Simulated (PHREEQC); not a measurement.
Solution (25 °C): 0.014 mol HF, 0.0063 mol NaF, 0.00088 mol (NH4)2SiF6 and 0.3 mol H3PO4 per kg of water. Closed to the air; pH follows from the charge balance.

Computed with PHREEQC (ion-association model, phreeqc.dat).

Give the saturation index SI = log(IAP/K) of Chalcedony (SiO2), SiO2(a) (SiO2), Quartz (SiO2), before anything precipitates. Which could form?

Chalcedony -3.60; SiO2(a) -4.44; Quartz -3.17. All of them are undersaturated. (pH 1.40.)

SiF6-2 is the database's only silicon fluoride.
